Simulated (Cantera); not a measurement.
Source: NASA polynomial tables (part measured, part estimated), evaluated in Cantera. Values are per mole of reaction as written; species without (g) are pure solids or liquids, kept so even where they would boil at 1 bar.

### Question
Between 300 and 1548 K, where is each reaction favourable under standard conditions?
- Li2O + H2O(g) = 2 LiOH

### Answer
- Li2O + H2O(g) = 2 LiOH: ΔG° is -87 kJ at 300 K and 7 kJ at 1548 K; it changes sign between 1248 and 1348 K. ΔH° is -44 kJ and ΔS° -33 J/K at 1548 K.
